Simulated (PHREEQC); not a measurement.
Part of a PHREEQC output (ion-association model, wateq4f.dat) (species under 1e-09 mol/kgw left out):

```
Initial solution 1.

-----------------------------Solution composition------------------------------

	Elements           Molality       Moles

	C(4)              1.700e-05   1.700e-05
	Cl                4.300e-02   4.300e-02
	K                 8.800e-03   8.800e-03
	Tma               4.300e-02   4.300e-02

----------------------------Description of solution----------------------------

                                       pH  =  11.851      Charge balance
                                       pe  =   4.000
                        Activity of water  =   0.998
                 Ionic strength (mol/kgw)  =   5.182e-02
                       Mass of water (kg)  =   1.000e+00
                 Total alkalinity (eq/kg)  =   8.800e-03
                       Total CO2 (mol/kg)  =   1.700e-05
                       Temperature (°C)  =  25.00
                  Electrical balance (eq)  =  -4.510e-16
 Percent error, 100*(Cat-|An|)/(Cat+|An|)  =  -0.00
                               Iterations  =  11
                                  Total H  = 1.110212e+02
                                  Total O  = 5.551503e+01

----------------------------Distribution of species----------------------------

                                               Log       Log       Log    mole V
   Species          Molality    Activity  Molality  Activity     Gamma  cm³/mol

   OH-             8.766e-03   7.092e-03    -2.057    -2.149    -0.092     (0)
   H2O             5.551e+01   9.982e-01     1.744    -0.001     0.000     18.07
C(4)          1.700e-05
   CO3-2           1.672e-05   7.804e-06    -4.777    -5.108    -0.331     (0)
   HCO3-           2.837e-07   2.345e-07    -6.547    -6.630    -0.083     (0)
Cl            4.300e-02
   Cl-             4.300e-02   3.485e-02    -1.367    -1.458    -0.091     (0)
K             8.800e-03
   K+              8.800e-03   7.133e-03    -2.056    -2.147    -0.091     (0)
Tma           4.300e-02
   Tma+            4.300e-02   3.500e-02    -1.367    -1.456    -0.089     (0)

------------------------------Saturation indices-------------------------------

  Phase               SI** log IAP   log K(298 K,   1 atm)

  CO2(g)          -10.66    -12.13   -1.47  CO2
  H2(g)           -31.70    -34.85   -3.15  H2
  H2O(g)           -1.51     -0.00    1.51  H2O
  O2(g)           -19.78    -22.68   -2.89  O2

**For a gas, SI = log10(fugacity). Fugacity = pressure * phi / 1 atm.
  For ideal gases, phi = 1.
```

### Question
What share of the C does its main species hold, and what mean charge does dissolved C carry?

### Answer
CO3-2 holds 98 % of the C; over all its species the charge per C is -1.98.

No solid was allowed to form. (CH3)4N+ isn't in the database: it is added as a free cation with an ion size of 4 Å. Rows of some solids may be left out of the saturation table. The pe isn't typed and stays at its default of 4, so the indices of metals, sulfur and redox gases mean little.
